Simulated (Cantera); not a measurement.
Source: NASA polynomial tables (part measured, part estimated), evaluated in Cantera. Values are per mole of reaction as written; species without (g) are pure solids or liquids, kept so even where they would boil at 1 bar.

Problem. Between 1225 and 1525 K, where is each reaction favourable under standard conditions?
- 3 NO₂(g) + 8 Cr₂O₃ → 3 Cr₂N + 10 CrO₃(g)
- Cr₂O₃ + 2 CrN → 2 Cr₂N + O₃(g)
- Cr₂N + 2 NO(g) → 2 CrN + NO₂(g)

Solution. 
- 3 NO₂(g) + 8 Cr₂O₃ → 3 Cr₂N + 10 CrO₃(g): ΔG° is 3976 kJ at 1225 K and 3596 kJ at 1525 K; it stays positive (K < 1). ΔH° is 5512 kJ and ΔS° 1257 J/K at 1525 K.
- Cr₂O₃ + 2 CrN → 2 Cr₂N + O₃(g): ΔG° is 1013 kJ at 1225 K and 953 kJ at 1525 K; it stays positive (K < 1). ΔH° is 1259 kJ and ΔS° 201 J/K at 1525 K.
- Cr₂N + 2 NO(g) → 2 CrN + NO₂(g): ΔG° is -52 kJ at 1225 K and -2 kJ at 1525 K; it stays negative (K > 1). ΔH° is -256 kJ and ΔS° -167 J/K at 1525 K.
